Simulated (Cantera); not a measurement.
Charge: 1 mol c-C4F8, 0.45 mol F2, 0.1 mol H2, at 1977 °C and 0.00670 bar.

Method: chemical equilibrium by Gibbs-energy minimisation in Cantera with the NASA 1993 tables (ideal gas, pure condensed phases). Candidate condensed phases: C, C6H6, C7H8, C8H18; 95 gas species. The feed counts by its element totals alone. Gases not in the tables: C2F6 and larger saturated fluorocarbons. Kinetics and transport are ignored.

Base state: CF2 0.415, F 0.280, CF4 0.237, HF 0.0485, CF3 0.0154, CF 0.00387, C2F2 1.37e-5 (mole fractions); condensed: C(graphite).

What changes in the equilibrium state with this change: c-C4F8 replaced by CCl4?


```json
[
 {"species": "Cl", "before": "0", "after": "0.844"},
 {"species": "F", "before": "0.280", "after": "0.0775"},
 {"species": "HF", "before": "0.0485", "after": "0.0417"},
 {"species": "CF2", "before": "0.415", "after": "0.0318"},
 {"species": "CF4", "before": "0.237", "after": "0.00139"},
 {"species": "CF3", "before": "0.0154", "after": "0.000327"},
 {"species": "Cl2", "before": "0", "after": "0.00160"},
 {"species": "HCl", "before": "0", "after": "0.000636"},
 {"species": "ClF", "before": "0", "after": "0.000254"},
 {"species": "CClF3", "before": "0", "after": "1.03e-5"},
 {"species": "C(graphite), mol", "before": "1.23", "after": "0.837"}
]
```

What changes in the equilibrium state with this change: temperature from 1977 °C to 2300 °C?


```tsv
species	before	after
F	0.280	0.707
CF2	0.415	0.232
CF	0.00387	0.0287
CF4	0.237	0.00192
CF3	0.0154	0.00186
HF	0.0485	0.0279
C2	8.54e-8	2.09e-5
C3	9.70e-7	0.000224
C	5.44e-7	6.60e-5
H	1.44e-6	1.75e-5
C(graphite), mol	1.23	2.10
```
